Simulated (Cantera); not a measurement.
# SiCl₄ + HCl + H₂ + C₂H₂ (silicon carbide growth)

A closed system holds: 1 mol SiCl₄, a varied amount of HCl, 1.8 mol H₂, 0.12 mol C₂H₂, at 0.0670 bar.

Equilibrium computed with Cantera from the NASA thermochemical tables; the gas is ideal and each condensed phase is pure. Candidate condensed phases: C, C₆H₆, C₇H₈, C₈H₁₈, Si, SiC; 109 gas species. The tables' values for SiCl₃ are old estimates. Rates play no part.

Stable condensed phases:

```
T in °C \ n(HCl) in mol
         0.36 0.49 0.67 0.92  1.3  1.7  2.4
   1602     A    A    A    A    B    B    B
   1527     A    A    A    A    A    B    B
   1452     C    C    A    A    A    A    B
   1377     C    C    C    C    A    A    A
   1302     C    C    C    C    C    A    A
   1227     C    C    C    C    C    A    A
   1152     C    C    C    C    C    A    A
   1077     C    C    C    C    A    A    A
   1002     C    C    C    A    A    A    B
    927     A    A    A    A    A    B    B
    852     A    A    A    A    B    B    B
    777     A    A    A    B    B    B    B
    702     A    B    B    B    B    B    B
```

A: C + SiC; B: C; C: SiC.
